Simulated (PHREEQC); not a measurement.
Dissolve 0.00028 mol/kgw H4SiO4 and 0.2 mol/kgw NH4Cl at 10 °C. Closed to the air; pH follows from the charge balance.

Computed with PHREEQC (ion-association model, phreeqc.dat).

Problem. Give the saturation index SI = log(IAP/K) of SiO2(a) (SiO2), Chalcedony (SiO2), Quartz (SiO2), before anything precipitates. Which could form?

Solution. SiO2(a) -0.69; Chalcedony +0.21; Quartz +0.69. Supersaturated: Chalcedony, Quartz. (pH 5.35.)

Away from 25 °C the constants follow the database's enthalpies or fits; those with neither stay at their 25 °C values.
